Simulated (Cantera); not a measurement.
Source: NASA polynomial tables (part measured, part estimated), evaluated in Cantera. Values are per mole of reaction as written; species without (g) are pure solids or liquids, kept so even where they would boil at 1 bar.

12 H(g) + 3 C2H2(g) + 2 TiCl3(g) = 2 Ti + 6 CH3Cl(g)

```json
[
 {"T (K)": "350", "ΔH° (kJ)": "-2725.6", "ΔS° (J/K)": "-1182.6", "ΔG° (kJ)": "-2311.7", "log10 K": "344.99"},
 {"T (K)": "375", "ΔH° (kJ)": "___", "ΔS° (J/K)": "___", "ΔG° (kJ)": "___", "log10 K": "___"},
 {"T (K)": "400", "ΔH° (kJ)": "-2736.6", "ΔS° (J/K)": "-1211.9", "ΔG° (kJ)": "-2251.8", "log10 K": "294.05"},
 {"T (K)": "425", "ΔH° (kJ)": "-2741.9", "ΔS° (J/K)": "-1224.8", "ΔG° (kJ)": "-2221.3", "log10 K": "273.01"},
 {"T (K)": "450", "ΔH° (kJ)": "-2747.0", "ΔS° (J/K)": "-1236.5", "ΔG° (kJ)": "-2190.6", "log10 K": "254.27"},
 {"T (K)": "475", "ΔH° (kJ)": "___", "ΔS° (J/K)": "___", "ΔG° (kJ)": "___", "log10 K": "___"},
 {"T (K)": "500", "ΔH° (kJ)": "-2756.9", "ΔS° (J/K)": "-1257.4", "ΔG° (kJ)": "-2128.2", "log10 K": "222.33"}
]
```

Fill in the missing entries.


- 375, ΔH° (kJ): -2731.1
- 375, ΔS° (J/K): -1197.9
- 375, ΔG° (kJ): -2281.9
- 375, log10 K: 317.85
- 475, ΔH° (kJ): -2752.0
- 475, ΔS° (J/K): -1247.4
- 475, ΔG° (kJ): -2159.5
- 475, log10 K: 237.47
